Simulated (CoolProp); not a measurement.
A single-stage vapour-compression cycle with the fluid: evaporating at 297.15 K (dew point), condensing at 346.15 K (bubble point), superheat 2 K, subcooling 8 K, compressor efficiency 0.8, no pressure losses. The same conditions are run with several fluids, on thermodynamics alone (safety and materials aside).

The numbers come from the reference Helmholtz-energy equation of state of each fluid (R245fa: Akasaka 2015; n-perfluoropentane: Gao 2022; R1234ze(Z): Akasaka 2019; acetone: Lemmon 2006; R124: de Vries 1995; R134a: Tillner-Roth 1994) in CoolProp.

```
fluid               cooling COP  pressure ratio  discharge temperature (K)  refrigerating effect (kJ/kg)  volumetric capacity (kJ/m³)
------------------  -----------  --------------  -------------------------  ----------------------------  ---------------------------
R245fa                        ?            4.61                          ?                           137                         1120
n-perfluoropentane         3.41            4.78                      346.1                          49.2                            ?
R1234ze(Z)                 4.12            4.22                          ?                           154                         1300
acetone                    4.41            5.95                      375.8                           448                            ?
R124                       3.84            3.64                      349.4                         100.0                         2270
R134a                         ?            3.50                      357.5                           118                         3670
```

Question: Some entries are withheld; supply them.

Answer: 
- R245fa, cooling COP: 4.05
- R245fa, discharge temperature (K): 346.4
- n-perfluoropentane, volumetric capacity (kJ/m³): 497
- R1234ze(Z), discharge temperature (K): 353.6
- acetone, volumetric capacity (kJ/m³): 315
- R134a, cooling COP: 3.68

The compression ends wet for: n-perfluoropentane.
